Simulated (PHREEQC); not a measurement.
**Acid mine or pickling water**

Model water analysis in mg/kgw, 20 °C, pH 3.22, pe 11.7:

```
constituent  mg/kgw
-----------  ------
Na              437
K              91.9
Ca              278
Mg              342
Cl              619
S(6) as SO4    3010
Si as SiO2     73.1
Sr             41.6
Pb              2.9
Li             6.05
N(5) as NO3    4.32
Al              194
```

Na is adjusted to close the charge balance.
Valence states are taken as typed.

Model: ion-association model, phreeqc.dat, run in PHREEQC.

Each row changes one thing in this solution. This is a speciation only: nothing precipitates in the calculation.

```json
[
 {"case": "as made", "ionic strength (mol/kgw)": "0.0853", "CaSO4 (mol/kgw)": "0.00212", "Al+3 (mol/kgw)": "0.00110", "NaSO4- (mol/kgw)": "0.000336", "SrSO4 (mol/kgw)": "0.000153", "PbSO4 (mol/kgw)": "7.05e-6", "SI of Anglesite (PbSO4)": "-0.08", "SI of SiO2(a) (SiO2)": "-0.15"},
 {"case": "Cl from 619 to 1860 mg/kgw", "ionic strength (mol/kgw)": "0.124", "CaSO4 (mol/kgw)": "0.00182", "Al+3 (mol/kgw)": "(withheld)", "NaSO4- (mol/kgw)": "(withheld)", "SrSO4 (mol/kgw)": "0.000132", "PbSO4 (mol/kgw)": "(withheld)", "SI of Anglesite (PbSO4)": "-0.19", "SI of SiO2(a) (SiO2)": "-0.15"},
 {"case": "Si from 73.1 to 36.5 mg/kgw", "ionic strength (mol/kgw)": "0.0853", "CaSO4 (mol/kgw)": "0.00212", "Al+3 (mol/kgw)": "0.00110", "NaSO4- (mol/kgw)": "0.000336", "SrSO4 (mol/kgw)": "0.000153", "PbSO4 (mol/kgw)": "7.05e-6", "SI of Anglesite (PbSO4)": "-0.08", "SI of SiO2(a) (SiO2)": "(withheld)"}
]
```

Q: Fill in the missing entries.

A: 
- Cl from 619 to 1860 mg/kgw, Al+3 (mol/kgw): 0.00135
- Cl from 619 to 1860 mg/kgw, NaSO4- (mol/kgw): 0.00126
- Cl from 619 to 1860 mg/kgw, PbSO4 (mol/kgw): 5.42e-6
- Si from 73.1 to 36.5 mg/kgw, SI of SiO2(a) (SiO2): -0.45

Some of these states are supersaturated (in Celestite, Quartz (slow to form), for instance).
